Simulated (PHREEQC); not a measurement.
PHREEQC input (ion-association model, phreeqc.dat):

```
SOLUTION 1
  temp 84
  units mol/kgw
  pH 7 charge
  F 0.02705
  Na 5e-05
END
```

Output (species under 1e-12 mol/kgw left out):

```
Initial solution 1.

-----------------------------Solution composition------------------------------

	Elements           Molality       Moles

	F                 2.705e-02   2.705e-02
	Na                5.000e-05   5.000e-05

----------------------------Description of solution----------------------------

                                       pH  =   2.631      Charge balance
                                       pe  =   4.000
    Specific Conductance (µS/cm,  84°C)  = 2514
                        Density (g/cm³)  =   0.96946
                               Volume (L)  =   1.03206
                        Activity of water  =   1.000
                 Ionic strength (mol/kgw)  =   2.526e-03
                       Mass of water (kg)  =   1.000e+00
                 Total alkalinity (eq/kg)  =  -2.700e-02
                       Temperature (°C)  =  84.00
                  Electrical balance (eq)  =  -1.590e-14
 Percent error, 100*(Cat-|An|)/(Cat+|An|)  =  -0.00
                               Iterations  =   8
                                  Total H  = 1.110394e+02
                                  Total O  = 5.550622e+01

----------------------------Distribution of species----------------------------

                                               Log       Log       Log    mole V
   Species          Molality    Activity  Molality  Activity     Gamma  cm³/mol

   H+              2.476e-03   2.337e-03    -2.606    -2.631    -0.025      0.00
   OH-             1.398e-10   1.313e-10    -9.855    -9.882    -0.027     -4.83
   H2O             5.551e+01   9.995e-01     1.744    -0.000     0.000     18.59
F             2.705e-02
   HF              2.429e-02   2.430e-02    -1.615    -1.614     0.000     13.95
   F-              2.291e-03   2.151e-03    -2.640    -2.667    -0.027     -2.89
   HF2-            2.355e-04   2.212e-04    -3.628    -3.655    -0.027     22.18
   NaF             5.807e-08   5.810e-08    -7.236    -7.236     0.000      8.49
Na            5.000e-05
   Na+             4.994e-05   4.694e-05    -4.302    -4.328    -0.027      0.16
   NaF             5.807e-08   5.810e-08    -7.236    -7.236     0.000      8.49

------------------------------Saturation indices-------------------------------

  Phase               SI** log IAP   log K(357 K,   1 atm)

  H2(g)           -13.50    -16.63   -3.12  H2
  H2O(g)           -0.26     -0.00    0.26  H2O
  O2(g)           -40.12    -43.23   -3.11  O2

**For a gas, SI = log10(fugacity). Fugacity = pressure * phi / 1 atm.
  For ideal gases, phi = 1.
```

This is a speciation only: nothing precipitates in the calculation. Species that the database lacks are ignored. Away from 25 °C the constants follow the database's enthalpies or fits; those with neither stay at their 25 °C values. Rows of some solids may be left out of the saturation table. The pe isn't typed and stays at its default of 4, so the indices of metals, sulfur and redox gases mean little. The printed conductance leaves out ions that have no diffusion coefficient in the database. Solids whose constants lack an enthalpy keep their 25 °C log K in the table.
